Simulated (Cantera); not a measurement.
Standard-state values (1 bar) from the NASA 1993 polynomials, evaluated with Cantera. Values are per mole of reaction as written; species without (g) are pure solids or liquids, kept so even where they would boil at 1 bar.

Between 523 and 1023 K, where is each reaction favourable under standard conditions?
- SF6(g) + Ca = 3 F2(g) + CaS
- CaS = S + Ca(g)
- 2 CaF2 + S = 2 Ca(g) + SF4(g)


- SF6(g) + Ca = 3 F2(g) + CaS: ΔG° is 574 kJ at 523 K and 409 kJ at 1023 K; it stays positive (K < 1). ΔH° is 741 kJ and ΔS° 325 J/K at 1023 K.
- CaS = S + Ca(g): ΔG° is 582 kJ at 523 K and 513 kJ at 1023 K; it stays positive (K < 1). ΔH° is 655 kJ and ΔS° 139 J/K at 1023 K.
- 2 CaF2 + S = 2 Ca(g) + SF4(g): ΔG° is 1818 kJ at 523 K and 1625 kJ at 1023 K; it stays positive (K < 1). ΔH° is 2002 kJ and ΔS° 368 J/K at 1023 K.
